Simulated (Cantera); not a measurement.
A Cantera script and its output.

```python
import numpy as np
import cantera as ct

gas = ct.Solution("gri30.yaml")


def delay(T, t_max=10):
    gas.TPX = T, 101325, {'C2H4': 1, 'O2': 1.76, 'N2': 6.64}
    reactor = ct.IdealGasReactor(gas, clone=False)
    net = ct.ReactorNet([reactor])
    net.rtol, net.atol = 1e-8, 1e-16
    while net.time < t_max:
        t_old, T_old = net.time, reactor.T
        net.step()
        if reactor.T > T + 400:  # ignition: a rise of 400 K
            return t_old + (T + 400 - T_old) / (reactor.T - T_old) * (net.time - t_old)
    return np.nan


taus = []
for T in [1300, 1350, 1400, 1450, 1500, 1550, 1600, 1650, 1700]:
    taus.append(delay(T))
    print(f"T0 = {T:6g} K   tau = {taus[-1]:.4e} s")
```

Output:

```
T0 =   1300 K   tau = 9.8995e-05 s
T0 =   1350 K   tau = 6.2642e-05 s
T0 =   1400 K   tau = 4.4208e-05 s
T0 =   1450 K   tau = 3.3285e-05 s
T0 =   1500 K   tau = 2.6159e-05 s
T0 =   1550 K   tau = 2.1200e-05 s
T0 =   1600 K   tau = 1.7584e-05 s
T0 =   1650 K   tau = 1.4852e-05 s
T0 =   1700 K   tau = 1.2728e-05 s
```

Model: GRI-Mech 3.0 (53 species, 325 reactions), integrated in Cantera. GRI-Mech 3.0 was tuned for natural gas; its chemistry of ethylene as a main component is partial and can be far from experiment. Where the delays flatten at high temperature, the 400 K rule measures the pace of heat release, not the induction time.
